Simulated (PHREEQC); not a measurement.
PHREEQC input (ion-association model, wateq4f.dat):

```
SOLUTION 1
  temp 15
  units mol/kgw
  pH 7 charge
  N(5) 0.5
  Cd 0.25
END
```

Output (species under 1e-08 mol/kgw left out):

```
Initial solution 1.

-----------------------------Solution composition------------------------------

	Elements           Molality       Moles

	Cd                2.500e-01   2.500e-01
	N(5)              5.000e-01   5.000e-01

----------------------------Description of solution----------------------------

                                       pH  =   5.512      Charge balance
                                       pe  =   4.000
                        Activity of water  =   0.988
                 Ionic strength (mol/kgw)  =   6.162e-01
                       Mass of water (kg)  =   1.000e+00
                 Total alkalinity (eq/kg)  =   1.379e-11
                       Temperature (°C)  =  15.00
                  Electrical balance (eq)  =   2.060e-09
 Percent error, 100*(Cat-|An|)/(Cat+|An|)  =   0.00
                               Iterations  =   5
                                  Total H  = 1.110124e+02
                                  Total O  = 5.700622e+01

----------------------------Distribution of species----------------------------

                                               Log       Log       Log    mole V
   Species          Molality    Activity  Molality  Activity     Gamma  cm³/mol

   H+              4.049e-06   3.079e-06    -5.393    -5.512    -0.119      0.00
   H2O             5.551e+01   9.884e-01     1.744    -0.005     0.000     18.03
Cd            2.500e-01
   Cd+2            1.831e-01   5.638e-02    -0.737    -1.249    -0.512     (0)
   CdNO3+          6.689e-02   4.983e-02    -1.175    -1.303    -0.128     (0)
   Cd2OH+3         3.109e-06   2.196e-07    -5.507    -6.658    -1.151     (0)
   CdOH+           9.383e-07   6.990e-07    -6.028    -6.156    -0.128     (0)
N(5)          5.000e-01
   NO3-            4.331e-01   2.595e-01    -0.363    -0.586    -0.223     (0)
   CdNO3+          6.689e-02   4.983e-02    -1.175    -1.303    -0.128     (0)

------------------------------Saturation indices-------------------------------

  Phase               SI** log IAP   log K(288 K,   1 atm)

  Cd(gamma)       -23.30     -9.25   14.05  Cd
  Cd(OH)2          -3.89      9.76   13.65  Cd(OH)2
  Cd(OH)2(a)       -4.49      9.76   14.26  Cd(OH)2
  CdMetal         -23.20     -9.25   13.95  Cd
  H2(g)           -19.02    -22.13   -3.11  H2
  H2O(g)           -1.78     -0.01    1.78  H2O
  Monteponite      -4.63      9.77   14.40  CdO
  O2(g)           -48.66    -51.47   -2.81  O2

**For a gas, SI = log10(fugacity). Fugacity = pressure * phi / 1 atm.
  For ideal gases, phi = 1.
```

Precipitation was switched off in this run. Complexes and solids missing from the database can't appear. Rows of some solids may be left out of the saturation table. The pe isn't typed and stays at its default of 4, so the indices of metals, sulfur and redox gases mean little. Solids whose constants lack an enthalpy keep their 25 °C log K in the table.
